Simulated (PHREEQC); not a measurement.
## Acid mine or pickling water: an equilibrium model

Model water analysis in mg/L, 69 °C, pH 1.92, pe 11.3: Na 192; K 44.8; Ca 128; Mg 15.6; Cl 115; S(6) as SO4 1960; F 0.226; Si as SiO2 1.44; Fe(3) 87.2; Al 1.94; B 0.353.

Valence states are taken as typed.

Model: ion-association model, wateq4f.dat, run in PHREEQC.

Question: Give the saturation index SI = log(IAP/K) of Quartz (SiO2), Chalcedony (SiO2), Jarosite-K (KFe3(SO4)2(OH)6), before anything precipitates. Which could form?

Answer: Quartz -1.20; Chalcedony -1.51; Jarosite-K +0.93. Supersaturated: Jarosite-K. (pH 1.92.)

At this temperature some constants are extrapolated from 25 °C, and those without enthalpy data are left unchanged. SiF6-2 is the database's only silicon fluoride. Real BF4- forms and hydrolyses slowly; the run takes it at equilibrium. Fluoro complexes past AlF4- and FeF3 are missing from the database.

A positive SI says that a solid can form, not how fast.
